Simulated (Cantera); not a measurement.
Cantera run:

```python
import numpy as np
import cantera as ct

gas_names = [...]  # 123 gases of nasa_gas.yaml made of C, H, O, Si
cond_names = """
    C(gr) C6H6(L) C7H8(L) C8H18(L),n-octa H2O(s) H2O(L) Si(cr) Si(L) SiC(b) SiO2(Lqz) SiO2(hqz) SiO2(L)
""".split()


# ... load() reads the species with a 1 bar reference pressure and builds the phases ...
atoms = {
    'SiC': {'Si': 1, 'C': 1},
    'H2O': {'H': 2, 'O': 1},
    'H2': {'H': 2},
}
top_T = {'C(gr)': 4500, 'SiC(b)': 3050}  # K; cautious upper limits of use, not melting points


# ... equilibrate(T, P, feed) seeds the gas with the atoms and calls Mixture.equilibrate('TP', solver="vcs", rtol=1e-11, max_steps=5000) ...
results = []
P = 133.322  # Pa
for T in [1173, 1248, 1323, 1398, 1473, 1548, 1623, 1698, 1773, 1848]:
    for m in [1.2, 2, 3.4, 5.9, 10, 17, 29, 49, 84, 140]:
        feed = {'SiC': 1, 'H2O': 0.01, 'H2': m}  # mol
        mix = equilibrate(T, P, feed)
        results.append((T, P, feed, dict(zip(mix.species_names, mix.species_moles))))

for T, P, feed, n in results:
    print(f"{T:7g} {feed['H2']:10.4g}  " + (" + ".join(c for c in cond_names if n.get(c, 0) > 1e-12) or "gas only"))
```

Result:

```
   1173        1.2  SiC(b) + SiO2(hqz)
   1173          2  SiC(b) + SiO2(hqz)
   1173        3.4  SiC(b) + SiO2(hqz)
   1173        5.9  SiC(b) + SiO2(hqz)
   1173         10  SiC(b) + SiO2(hqz)
   1173         17  SiC(b) + SiO2(hqz)
   1173         29  SiC(b) + SiO2(hqz)
   1173         49  SiC(b) + SiO2(hqz)
   1173         84  SiC(b) + SiO2(hqz)
   1173        140  SiC(b)
   1248        1.2  SiC(b) + SiO2(hqz)
   1248          2  SiC(b) + SiO2(hqz)
   1248        3.4  SiC(b) + SiO2(hqz)
   1248        5.9  SiC(b) + SiO2(hqz)
   1248         10  SiC(b) + SiO2(hqz)
   1248         17  SiC(b)
   1248         29  SiC(b)
   1248         49  SiC(b)
   1248         84  SiC(b)
   1248        140  SiC(b)
   1323        1.2  SiC(b) + SiO2(hqz)
   1323          2  SiC(b)
   1323        3.4  SiC(b)
   1323        5.9  SiC(b)
   1323         10  SiC(b)
   1323         17  SiC(b)
   1323         29  SiC(b)
   1323         49  SiC(b)
   1323         84  SiC(b)
   1323        140  SiC(b)
   1398        1.2  SiC(b)
   1398          2  SiC(b)
   1398        3.4  SiC(b)
   1398        5.9  SiC(b)
   1398         10  SiC(b)
   1398         17  SiC(b)
   1398         29  SiC(b)
   1398         49  SiC(b)
   1398         84  SiC(b)
   1398        140  SiC(b)
   1473        1.2  SiC(b)
   1473          2  SiC(b)
   1473        3.4  SiC(b)
   1473        5.9  SiC(b)
   1473         10  SiC(b)
   1473         17  SiC(b)
   1473         29  SiC(b)
   1473         49  SiC(b)
   1473         84  SiC(b)
   1473        140  SiC(b)
   1548        1.2  SiC(b)
   1548          2  SiC(b)
   1548        3.4  SiC(b)
   1548        5.9  SiC(b)
   1548         10  SiC(b)
   1548         17  SiC(b)
   1548         29  SiC(b)
   1548         49  SiC(b)
   1548         84  SiC(b)
   1548        140  SiC(b)
   1623        1.2  SiC(b)
   1623          2  SiC(b)
   1623        3.4  SiC(b)
   1623        5.9  SiC(b)
   1623         10  SiC(b)
   1623         17  SiC(b)
   1623         29  SiC(b)
   1623         49  SiC(b)
   1623         84  SiC(b)
   1623        140  SiC(b)
   1698        1.2  SiC(b)
   1698          2  SiC(b)
   1698        3.4  SiC(b)
   1698        5.9  SiC(b)
   1698         10  SiC(b)
   1698         17  SiC(b)
   1698         29  SiC(b)
   1698         49  SiC(b)
   1698         84  SiC(b)
   1698        140  SiC(b)
   1773        1.2  SiC(b)
   1773          2  SiC(b)
   1773        3.4  SiC(b)
   1773        5.9  SiC(b)
   1773         10  SiC(b)
   1773         17  SiC(b)
   1773         29  SiC(b)
   1773         49  SiC(b)
   1773         84  SiC(b)
   1773        140  SiC(b)
   1848        1.2  SiC(b)
   1848          2  SiC(b)
   1848        3.4  SiC(b)
   1848        5.9  SiC(b)
   1848         10  SiC(b)
   1848         17  SiC(b)
   1848         29  SiC(b)
   1848         49  SiC(b)
   1848         84  SiC(b)
   1848        140  SiC(b)
```

Cantera equilibrium calculation (NASA polynomials, part measured and part estimated; ideal gas, pure solids and liquids). Mutual solubility and eutectic melting of coexisting phases are not modelled. The tables hold silica as quartz up to 1696 K and as liquid above; real silica turns to tridymite and cristobalite and melts near 1996 K.
